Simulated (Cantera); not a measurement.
Cantera with NASA thermochemical tables; ideal gases at 1 bar, condensed phases pure. Values are per mole of reaction as written; species without (g) are pure solids or liquids, kept so even where they would boil at 1 bar. VN, VO: taken at fixed stoichiometry.

Q: Between 300 and 2198 K, where is each reaction favourable under standard conditions?
- 6 V + 5 O3(g) → 3 V2O5
- 2 V2O5 + 6 VN → 10 VO + 3 N2(g)

A: 
- 6 V + 5 O3(g) → 3 V2O5: ΔG° is -5068 kJ at 300 K and -3673 kJ at 2198 K; it stays negative (K > 1). ΔH° is -5188 kJ and ΔS° -690 J/K at 2198 K.
- 2 V2O5 + 6 VN → 10 VO + 3 N2(g): ΔG° is -58 kJ at 300 K and -880 kJ at 2198 K; it stays negative (K > 1). ΔH° is 560 kJ and ΔS° 655 J/K at 2198 K.
